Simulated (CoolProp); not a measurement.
Vapour-liquid equilibrium of R125 (1) + CF3OCH3 (HFE-143m) (2) at 302.1 K; x and y are mole fractions of (1).

The numbers come from the multi-fluid Helmholtz-energy mixture model, Lemmon 2005 and Akasaka 2012; pair parameters Bell 2016 in CoolProp.

| x | bubble pressure (MPa) | y at the bubble point | dew pressure at overall composition x (MPa) | liquid density (mol/L) |
|---|---|---|---|---|
| 0.05 | … | 0.091 | 0.6630 | 10.75 |
| 0.2 | … | … | 0.7293 | … |
| 0.35 | 0.9189 | 0.509 | 0.8104 | … |
| 0.5 | 1.049 | 0.657 | 0.9118 | 10.36 |
| 0.65 | 1.185 | 0.779 | 1.042 | 10.20 |
| 0.8 | 1.327 | 0.882 | 1.211 | 10.01 |
| 0.95 | … | 0.972 | 1.437 | 9.788 |

Task: Complete the blanks.

Result: 
- 0.05, bubble pressure (MPa): 0.6800
- 0.2, bubble pressure (MPa): 0.7955
- 0.2, y at the bubble point: 0.325
- 0.2, liquid density (mol/L): 10.64
- 0.35, liquid density (mol/L): 10.51
- 0.95, bubble pressure (MPa): 1.475

No azeotrope shows between x = 0.05 and 0.95.

The pair parameters rest on a limited set of measurements; away from them the model extrapolates.
